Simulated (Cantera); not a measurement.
A perfectly stirred reactor is fed with 3.61 % C₂H₄, 14.8 % O₂, 81.6 % N₂, at 1.90 bar; it is adiabatic with a 775 K inlet, and is followed from long to short residence time, starting on the burning branch (τ in s: 0.17, 0.073, 0.031, 0.013, 0.0057, 0.0024, 0.001, 0.00044, 0.00019, 8.1e-05).

Computed with Cantera and GRI-Mech 3.0 (53 species, 325 reactions). GRI-Mech 3.0 was tuned for natural gas; its chemistry of ethylene as a main component is partial and can be far from experiment.

Predict: blow-out, bracketed by the residence times tried; x(C₂H₄) at τ = 0.170 s; x(O₂) at τ = 0.170 s; x(H₂O₂) at τ = 0.170 s; x(CO₂) at τ = 0.170 s; x(C₂H₄) at τ = 2.40 ms; x(O₂) at τ = 2.40 ms; x(H₂O₂) at τ = 2.40 ms; x(CO₂) at τ = 2.40 ms.


- blow-out, bracketed by the residence times tried: burning at 81.0 µs, the shortest tried
- x(C₂H₄) at τ = 0.170 s: 1.07e-6
- x(O₂) at τ = 0.170 s: 0.0394
- x(H₂O₂) at τ = 0.170 s: 4.84e-8
- x(CO₂) at τ = 0.170 s: 0.0713
- x(C₂H₄) at τ = 2.40 ms: 1.90e-5
- x(O₂) at τ = 2.40 ms: 0.0417
- x(H₂O₂) at τ = 2.40 ms: 1.57e-7
- x(CO₂) at τ = 2.40 ms: 0.0654
